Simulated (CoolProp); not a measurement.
A single-stage vapour-compression cycle with the fluid: evaporating at 244.15 K (dew point), condensing at 291.15 K (bubble point), superheat 2 K, subcooling 2 K, compressor efficiency 0.7, no pressure losses. The same conditions are run with several fluids, on thermodynamics alone (safety and materials aside).

Values from CoolProp's reference Helmholtz-energy equation of state of each fluid (sulfur hexafluoride: Guder 2009; R1234yf: Lemmon 2022; CHF3 (R23): Penoncello 2003; nitrous oxide: Lemmon 2006; R407C: Lemmon 2003; n-perfluorobutane: Gao 2022). Blends and air are pseudo-pure fits.

| fluid | cooling COP | pressure ratio | discharge temperature (K) | refrigerating effect (kJ/kg) | volumetric capacity (kJ/m³) |
|---|---|---|---|---|---|
| sulfur hexafluoride | 2.41 | 3.92 | ? | 57.3 | 2370 |
| R1234yf | ? | 5.40 | 304.9 | ? | 750 |
| CHF3 (R23) | 2.26 | 3.80 | 333.9 | 111 | 4860 |
| nitrous oxide | 2.46 | 3.55 | 353.8 | 199 | 6890 |
| R407C | ? | 6.76 | 339.0 | 172 | ? |
| n-perfluorobutane | 2.51 | 7.19 | 291.1 | 58.2 | ? |

### Question
What belongs in the gaps?

### Answer

- sulfur hexafluoride, discharge temperature (K): 301.4
- R1234yf, cooling COP: 2.89
- R1234yf, refrigerating effect (kJ/kg): 124
- R407C, cooling COP: 2.55
- R407C, volumetric capacity (kJ/m³): 1110
- n-perfluorobutane, volumetric capacity (kJ/m³): 203

The compression ends wet for: n-perfluorobutane.
